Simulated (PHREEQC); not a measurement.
Ca(OH)2 is added in steps, without added water, to 1 kg of water holding 0.0038 mol/kgw HCl, 0.0027 mol/kgw LiCl and 0.099 mol/kgw MgSO4, at 25 °C. Oxygen alone is held at its pressure in air (log pO2 = -0.68). No CO2 enters from the air. Only these solids could form: Gypsum, Brucite, Portlandite, Epsomite.

Base run: PHREEQC, ion-association model, wateq4f.dat. Each further column changes one thing. The table gives pH.

```
Ca(OH)2 added (mol)  base  MgSO4 from 0.099 to 0.198 mol/kgw  0.026 mol/kgw CsOH added  temperature from 25 to 30 °C  no solid may form
-------------------  ----  ---------------------------------  ------------------------  ----------------------------  -----------------
0                    2.91                               3.03                      9.35                          2.92               2.91
0.00625              9.32                               9.22                      9.37                          9.17              11.01
0.01458              9.34                               9.23                      9.39                          9.19              11.53
0.02083              9.35                               9.23                      9.40                          9.20              11.75
0.02917              9.37                               9.24                      9.42                          9.21              11.96
0.03542              9.38                               9.24                      9.44                          9.23              12.10
0.04375              9.40                               9.25                      9.47                          9.25              12.24
0.05                 9.42                               9.26                      9.50                          9.27              12.34
```

 In at least one series the solution becomes supersaturated in solids that the run did not let form, among them Gypsum, Brucite.
